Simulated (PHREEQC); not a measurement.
Predominance of Al at 25 °C: total Al 3e-08 mol/kgw, in an inert sodium salt; pH is set by adding NaOH or an inert acid, and the ionic strength runs from 0.0010 to 0.14 mol/kgw over the map. No CO2 enters from the air. The second axis is log10 of total F in mol/kgw; Al is present as Al, under 0.21 atm of O2. Solids allowed: Gibbsite. Others were left out.  Each point names the form that holds most of the Al.

Equilibrium calculation in PHREEQC: ion-association model, wateq4f.dat.

```
log total F | pH from 1 to 13 in steps of 1
  -2.6 | 2  4  4  4  4  4  4  1  1  1  1  1  1
 -3.02 | 2  2  4  4  4  4  4  1  1  1  1  1  1
 -3.43 | 5  2  4  4  4  4  4  1  1  1  1  1  1
 -3.85 | 5  2  2  4  4  4  1  1  1  1  1  1  1
 -4.27 | 5  2  2  2  2  2  1  1  1  1  1  1  1
 -4.68 | 3  5  2  2  2  2  1  1  1  1  1  1  1
  -5.1 | 3  5  2  2  2  2  1  1  1  1  1  1  1
 -5.52 | 3  5  5  2  2  7  1  1  1  1  1  1  1
 -5.93 | 3  3  5  5  5  6  1  1  1  1  1  1  1
 -6.35 | 3  3  5  5  5  6  1  1  1  1  1  1  1
 -6.77 | 3  3  3  5  5  6  1  1  1  1  1  1  1
 -7.18 | 3  3  3  3  3  6  1  1  1  1  1  1  1
  -7.6 | 3  3  3  3  3  6  1  1  1  1  1  1  1
```

Key: 1 = Al(OH)4-, 2 = AlF2+, 3 = Al+3, 4 = AlF3 (aq), 5 = AlF+2, 6 = Gibbsite (solid), 7 = Al(OH)2+.

Phases and species missing from the database can't appear, and slow reactions may keep a real system off this map. Fluoro complexes past AlF4- and FeF3 are missing from the database.
